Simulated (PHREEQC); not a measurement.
## Reverse-osmosis reject: speciation

Model water analysis in mg/kgw, 29 °C, pH 7.07, pe 11.4: Na 1490; K 610; Ca 2.17; Mg 103; Cl 3130; S(6) as SO4 111; Alkalinity as HCO3 6.01; Sr 26.8; Li 0.159; Ba 2.75; Br 12.6.

Valence states are taken as typed.

Equilibrium calculation in PHREEQC: ion-association model, wateq4f.dat.

Each row changes one thing in this solution. This is a speciation only: nothing precipitates in the calculation.

```csv
case,Mg+2 (mol/kgw),SO4-2 (mol/kgw),MgSO4 (mol/kgw),NaSO4- (mol/kgw),HCO3- (mol/kgw),KSO4- (mol/kgw),SI of Celestite (SrSO4),SI of Barite (BaSO4)
as made,0.00410,0.000863,0.000138,0.000107,9.35e-5,3.69e-5,-0.77,+1.28
Ba from 2.75 to 8.25 mg/kgw,0.00410,0.000861,0.000138,0.000107,9.35e-5,3.69e-5,-0.77,+1.75
Mg from 103 to 309 mg/kgw,0.0124,0.000718,0.000316,8.47e-5,8.98e-5,2.91e-5,-0.89,+1.16
pH from 7.07 to 6.77 at the same alkalinity,0.00410,0.000863,0.000138,0.000107,9.40e-5,3.69e-5,-0.77,+1.28
all concentrations times 2 at the same typed pH,0.00814,0.00156,0.000322,0.000305,0.000181,0.000103,-0.41,+1.63
```

Complexes and solids missing from the database can't appear. Some of these states are supersaturated (in Barite, for instance).
